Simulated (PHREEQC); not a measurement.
Part of a PHREEQC output (ion-association model, phreeqc.dat) (species under 1e-09 mol/kgw left out):

```
Initial solution 1.

-----------------------------Solution composition------------------------------

	Elements           Molality       Moles

	S(6)              6.970e-03   6.970e-03
	Zn                6.400e-03   6.400e-03

----------------------------Description of solution----------------------------

                                       pH  =   3.200      Charge balance
                                       pe  =   4.000
    Specific Conductance (µS/cm,  60°C)  = 2344
                        Density (g/cm³)  =   0.98425
                               Volume (L)  =   1.01711
                        Activity of water  =   1.000
                 Ionic strength (mol/kgw)  =   1.850e-02
                       Mass of water (kg)  =   1.000e+00
                 Total alkalinity (eq/kg)  =  -1.140e-03
                       Temperature (°C)  =  60.00
                  Electrical balance (eq)  =   2.092e-15
 Percent error, 100*(Cat-|An|)/(Cat+|An|)  =   0.00
                               Iterations  =   6
                                  Total H  = 1.110136e+02
                                  Total O  = 5.553410e+01

----------------------------Distribution of species----------------------------

                                               Log       Log       Log    mole V
   Species          Molality    Activity  Molality  Activity     Gamma  cm³/mol

   H+              7.116e-04   6.303e-04    -3.148    -3.200    -0.053      0.00
   H2O             5.551e+01   9.998e-01     1.744    -0.000     0.000     18.32
S(6)          6.970e-03
   SO4-2           4.497e-03   2.572e-03    -2.347    -2.590    -0.243     16.54
   ZnSO4           1.931e-03   1.939e-03    -2.714    -2.712     0.002     17.98
   HSO4-           4.284e-04   3.711e-04    -3.368    -3.430    -0.062     41.51
   Zn(SO4)2-2      5.656e-05   3.185e-05    -4.247    -4.497    -0.249      7.03
Zn            6.400e-03
   Zn+2            4.412e-03   2.527e-03    -2.355    -2.597    -0.242    -27.05
   ZnSO4           1.931e-03   1.939e-03    -2.714    -2.712     0.002     17.98
   Zn(SO4)2-2      5.656e-05   3.185e-05    -4.247    -4.497    -0.249      7.03
   ZnOH+           5.460e-08   4.730e-08    -7.263    -7.325    -0.062     (0)

------------------------------Saturation indices-------------------------------

  Phase               SI** log IAP   log K(333 K,   1 atm)

  H2(g)           -14.55    -17.69   -3.14  H2
  H2O(g)           -0.71     -0.00    0.71  H2O
  O2(g)           -43.83    -46.90   -3.06  O2
  Zn(OH)2(e)       -7.70      3.80   11.50  Zn(OH)2

**For a gas, SI = log10(fugacity). Fugacity = pressure * phi / 1 atm.
  For ideal gases, phi = 1.
```

Task: What share of the Zn does its main species hold, and what mean charge does dissolved Zn carry?

Result: Zn+2 holds 69 % of the Zn; over all its species the charge per Zn is 1.36.

Precipitation was switched off in this run. Away from 25 °C the constants follow the database's enthalpies or fits; those with neither stay at their 25 °C values. Rows of some solids may be left out of the saturation table. The pe isn't typed and stays at its default of 4, so the indices of metals, sulfur and redox gases mean little. Solids whose constants lack an enthalpy keep their 25 °C log K in the table.
